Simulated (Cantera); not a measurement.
Equilibrium for oxide etching and cleaning by halides: SiO2 + HF

Charge: 1 mol SiO2, a varied amount of HF, held at 0.100 bar.

Method: chemical equilibrium by Gibbs-energy minimisation in Cantera with the NASA 1993 tables (ideal gas, pure condensed phases). Candidate condensed phases: H2O, Si, SiO2; 38 gas species. The tables' values for SiF2, SiF3 are old estimates. The tables hold silica as quartz up to 1696 K and as liquid above; real silica turns to tridymite and cristobalite and melts near 1996 K. The numbers say what is thermodynamically allowed, not how fast it happens.

Map the stable condensed phases over T = 1075, 1125, 1175, 1225, 1275, 1325, 1375, 1425, 1475, 1525, 1575 K and n(HF) in mol = 1.8, 2.4, 3.2, 4.3, 5.8, 7.9, 11.


```
T in K \ n(HF) in mol
         1.8 2.4 3.2 4.3 5.8 7.9  11
   1575    A   A   A   A   A   A   A
   1525    A   A   A   A   A   A   A
   1475    A   A   A   A   A   A   A
   1425    A   A   A   A   A   A   A
   1375    A   A   A   A   A   A   A
   1325    A   A   A   A   A   A   B
   1275    A   A   A   A   A   A   B
   1225    A   A   A   A   A   A   B
   1175    A   A   A   A   A   A   B
   1125    A   A   A   A   A   A   B
   1075    A   A   A   A   A   B   B
```
A: SiO2; B: gas only.
